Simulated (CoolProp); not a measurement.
A single-stage vapour-compression cycle with the fluid: evaporating at 240.15 K (dew point), condensing at 309.15 K (bubble point), superheat 5 K, subcooling 0 K, compressor efficiency 0.9, no pressure losses. The same conditions are run with several fluids, on thermodynamics alone (safety and materials aside).

Model: reference Helmholtz-energy equation of state of each fluid (1-butene: Lemmon 2005; carbonyl sulfide: Lemmon 2006; fluoroethane (R161): Wu 2012; propane: Lemmon 2009; R115: Lemmon 2016; CH3F (R41): Lemmon 2006), in CoolProp.

```
fluid                cooling COP  pressure ratio  discharge temperature (K)  refrigerating effect (kJ/kg)  volumetric capacity (kJ/m³)
-------------------  -----------  --------------  -------------------------  ----------------------------  ---------------------------
1-butene                    2.36               ?                      330.4                           271                          237
carbonyl sulfide               ?            7.91                      388.7                           211                         1370
fluoroethane (R161)         2.29            9.93                      356.7                           277                            ?
propane                     2.18            8.38                      331.5                           249                          839
R115                        1.76            8.99                      309.2                          54.8                          579
CH3F (R41)                  1.71            6.66                      387.8                           228                            ?
```

**Question.** What belongs in the gaps?

**Answer.** 
- 1-butene, pressure ratio: 13.1
- carbonyl sulfide, cooling COP: 2.31
- fluoroethane (R161), volumetric capacity (kJ/m³): 843
- CH3F (R41), volumetric capacity (kJ/m³): 3250

The compression ends wet for: R115.
